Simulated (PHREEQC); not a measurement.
PHREEQC input (ion-association model, wateq4f.dat):

```
SOLUTION 1
  temp 74
  units mmol/kgw
  pH 7 charge
  C(4) 0.12
END
```

Output (species under 1e-10 mol/kgw left out):

```
Initial solution 1.

-----------------------------Solution composition------------------------------

	Elements           Molality       Moles

	C(4)              1.200e-04   1.200e-04

----------------------------Description of solution----------------------------

                                       pH  =   5.133      Charge balance
                                       pe  =   4.000
                        Activity of water  =   1.000
                 Ionic strength (mol/kgw)  =   7.389e-06
                       Mass of water (kg)  =   1.000e+00
                 Total alkalinity (eq/kg)  =   1.030e-15
                       Total CO2 (mol/kg)  =   1.200e-04
                       Temperature (°C)  =  74.00
                  Electrical balance (eq)  =  -1.030e-15
 Percent error, 100*(Cat-|An|)/(Cat+|An|)  =  -0.00
                               Iterations  =   7
                                  Total H  = 1.110124e+02
                                  Total O  = 5.550646e+01

----------------------------Distribution of species----------------------------

                                               Log       Log       Log    mole V
   Species          Molality    Activity  Molality  Activity     Gamma  cm³/mol

   H+              7.389e-06   7.363e-06    -5.131    -5.133    -0.002      0.00
   OH-             2.539e-08   2.530e-08    -7.595    -7.597    -0.002     (0)
   H2O             5.551e+01   1.000e+00     1.744    -0.000     0.000     18.47
C(4)          1.200e-04
   CO2             1.126e-04   1.126e-04    -3.948    -3.948     0.000     (0)
   HCO3-           7.363e-06   7.338e-06    -5.133    -5.134    -0.002     (0)

------------------------------Saturation indices-------------------------------

  Phase               SI** log IAP   log K(347 K,   1 atm)

  CO2(g)           -2.08     -3.95   -1.87  CO2
  H2(g)           -18.27    -21.60   -3.33  H2
  H2O(g)           -0.42     -0.00    0.42  H2O
  O2(g)           -32.51    -35.60   -3.10  O2

**For a gas, SI = log10(fugacity). Fugacity = pressure * phi / 1 atm.
  For ideal gases, phi = 1.
```

No solid was allowed to form. At this temperature some constants are extrapolated from 25 °C, and those without enthalpy data are left unchanged. Rows of some solids may be left out of the saturation table. The pe isn't typed and stays at its default of 4, so the indices of metals, sulfur and redox gases mean little. Solids whose constants lack an enthalpy keep their 25 °C log K in the table.
